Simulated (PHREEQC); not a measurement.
Part of a PHREEQC output (ion-association model, wateq4f.dat) (species under 1e-09 mol/kgw left out):

```
Initial solution 1.

-----------------------------Solution composition------------------------------

	Elements           Molality       Moles

	Cl                1.000e-03   1.000e-03
	Na                3.200e-01   3.200e-01
	S(6)              3.900e-01   3.900e-01
	Zn                2.300e-01   2.300e-01

----------------------------Description of solution----------------------------

                                       pH  =   3.702      Charge balance
                                       pe  =   4.000
                        Activity of water  =   0.988
                 Ionic strength (mol/kgw)  =   7.246e-01
                       Mass of water (kg)  =   1.000e+00
                 Total alkalinity (eq/kg)  =  -1.000e-03
                       Temperature (°C)  =  25.00
                  Electrical balance (eq)  =  -1.597e-14
 Percent error, 100*(Cat-|An|)/(Cat+|An|)  =  -0.00
                               Iterations  =   8
                                  Total H  = 1.110134e+02
                                  Total O  = 5.706622e+01

----------------------------Distribution of species----------------------------

                                               Log       Log       Log    mole V
   Species          Molality    Activity  Molality  Activity     Gamma  cm³/mol

   H+              2.641e-04   1.987e-04    -3.578    -3.702    -0.123      0.00
   H2O             5.551e+01   9.883e-01     1.744    -0.005     0.000     18.07
Cl            1.000e-03
   Cl-             9.544e-04   5.905e-04    -3.020    -3.229    -0.209     (0)
   ZnCl+           4.552e-05   2.840e-05    -4.342    -4.547    -0.205     (0)
   ZnCl2           1.486e-08   1.756e-08    -7.828    -7.756     0.072     (0)
   ZnOHCl          1.470e-09   1.737e-09    -8.833    -8.760     0.072     (0)
Na            3.200e-01
   Na+             2.834e-01   2.004e-01    -0.548    -0.698    -0.151     (0)
   NaSO4-          3.659e-02   2.457e-02    -1.437    -1.610    -0.173     (0)
S(6)          3.900e-01
   SO4-2           1.386e-01   2.447e-02    -0.858    -1.611    -0.753     (0)
   ZnSO4           8.674e-02   1.025e-01    -1.062    -0.989     0.072     (0)
   Zn(SO4)2-2      6.367e-02   2.038e-02    -1.196    -1.691    -0.495     (0)
   NaSO4-          3.659e-02   2.457e-02    -1.437    -1.610    -0.173     (0)
   HSO4-           7.361e-04   4.728e-04    -3.133    -3.325    -0.192     (0)
Zn            2.300e-01
   ZnSO4           8.674e-02   1.025e-01    -1.062    -0.989     0.072     (0)
   Zn+2            7.955e-02   1.787e-02    -1.099    -1.748    -0.649     (0)
   Zn(SO4)2-2      6.367e-02   2.038e-02    -1.196    -1.691    -0.495     (0)
   ZnCl+           4.552e-05   2.840e-05    -4.342    -4.547    -0.205     (0)
   ZnOH+           1.295e-07   9.743e-08    -6.888    -7.011    -0.124     (0)
   ZnCl2           1.486e-08   1.756e-08    -7.828    -7.756     0.072     (0)
   ZnOHCl          1.470e-09   1.737e-09    -8.833    -8.760     0.072     (0)

------------------------------Saturation indices-------------------------------

  Phase               SI** log IAP   log K(298 K,   1 atm)

  Bianchite        -1.63     -3.39   -1.76  ZnSO4:6H2O
  Goslarite        -1.44     -3.40   -1.96  ZnSO4:7H2O
  H2(g)           -15.40    -18.55   -3.15  H2
  H2O(g)           -1.52     -0.01    1.51  H2O
  Halite           -5.51     -3.93    1.58  NaCl
  Mirabilite       -1.95     -3.06   -1.11  Na2SO4:10H2O
  O2(g)           -52.39    -55.28   -2.89  O2
  Thenardite       -2.83     -3.01   -0.18  Na2SO4
  Zincite(c)       -5.49      5.65   11.14  ZnO
  Zincosite        -6.37     -3.36    3.01  ZnSO4
  Zn(OH)2-a        -6.80      5.65   12.45  Zn(OH)2
  Zn(OH)2-b        -6.10      5.65   11.75  Zn(OH)2
  Zn(OH)2-c        -6.55      5.65   12.20  Zn(OH)2
  Zn(OH)2-e        -5.85      5.65   11.50  Zn(OH)2
  Zn(OH)2-g        -6.06      5.65   11.71  Zn(OH)2
  Zn2(OH)2SO4      -5.21      2.29    7.50  Zn2(OH)2SO4
  Zn2(OH)3Cl      -10.83      4.37   15.20  Zn2(OH)3Cl
  Zn3O(SO4)2      -20.09     -1.07   19.02  ZnO:2ZnSO4
  Zn4(OH)6SO4     -14.82     13.58   28.40  Zn4(OH)6SO4
  Zn5(OH)8Cl2     -24.12     14.38   38.50  Zn5(OH)8Cl2
  ZnCl2           -15.24     -8.21    7.03  ZnCl2
  ZnMetal         -35.50     -9.75   25.76  Zn
  ZnO(a)           -5.66      5.65   11.31  ZnO
  ZnSO4:H2O        -2.79     -3.36   -0.57  ZnSO4:H2O

**For a gas, SI = log10(fugacity). Fugacity = pressure * phi / 1 atm.
  For ideal gases, phi = 1.
```

What share of the Cl does its main species hold, and what mean charge does dissolved Cl carry?

Cl- holds 95 % of the Cl; over all its species the charge per Cl is -0.91.

No solid was allowed to form. Ionic strength above about 0.7 mol/kgw puts this run outside the model's range. Rows of some solids may be left out of the saturation table. The pe isn't typed and stays at its default of 4, so the indices of metals, sulfur and redox gases mean little.
